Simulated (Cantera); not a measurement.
# Thermodynamics of silicon oxide and oxynitride deposition, feed TEOS + NO + H2 + CO2

A closed system holds: 1 mol TEOS, 0.24 mol NO, 66 mol H2, a varied amount of CO2, equilibrated at 133 Pa.

These are equilibrium values from Cantera (NASA tables, ideal gas, pure condensed phases), not measurements of a reactor. Candidate condensed phases: C, C6H6, C7H8, C8H18, H2O, Si, SiC, SiO2, Si2N2O, Si3N4; 151 gas species. The feed counts by its element totals alone. Mutual solubility and eutectic melting of coexisting phases are not modelled. The tables hold silica as quartz up to 1696 K and as liquid above; real silica turns to tridymite and cristobalite and melts near 1996 K. The numbers say what is thermodynamically allowed, not how fast it happens.

Problem. Map the stable condensed phases over T = 552, 627, 702, 777, 852, 927, 1002, 1077, 1152 °C and n(CO2) in mol = 1.8, 2.3, 2.8, 3.5, 4.4, 5.6, 7, 8.8, 11, 14, 17.

Solution. 
```
T in °C \ n(CO2) in mol
         1.8 2.3 2.8 3.5 4.4 5.6   7 8.8  11  14  17
   1152    A   A   B   B   B   C   C   C   C   C   C
   1077    A   A   B   D   D   E   C   C   C   C   C
   1002    F   F   F   D   D   E   C   C   C   C   C
    927    G   G   G   G   H   H   C   C   C   C   C
    852    H   H   H   H   H   H   C   C   C   C   C
    777    H   H   H   H   H   H   C   C   C   C   C
    702    H   H   H   H   H   H   C   C   C   C   C
    627    H   H   H   H   H   H   C   C   C   C   C
    552    H   H   H   H   H   H   C   C   C   C   C
```
A: C + SiC; B: SiC; C: SiO2; D: SiC + SiO2 + Si2N2O; E: SiO2 + Si2N2O; F: C + SiC + Si2N2O; G: C + SiO2 + Si2N2O; H: C + SiO2.
